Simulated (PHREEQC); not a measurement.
A solution holds 0.8 mol MgSO4, 0.017 mol H3BO3 and 4.4 mol NaCl per kg of water, at 20 °C. Closed to the air; pH follows from the charge balance.

Computed with PHREEQC (Pitzer model, pitzer.dat).

Give the saturation index SI = log(IAP/K) of Mirabilite (Na2SO4:10H2O), Epsomite (MgSO4:7H2O), Hexahydrite (MgSO4:6H2O), before anything precipitates. Which could form?

Mirabilite -0.26; Epsomite -0.72; Hexahydrite -0.94. All of them are undersaturated. (pH 4.69.)

In brines, pH and single-ion activities rest on the MacInnes convention.
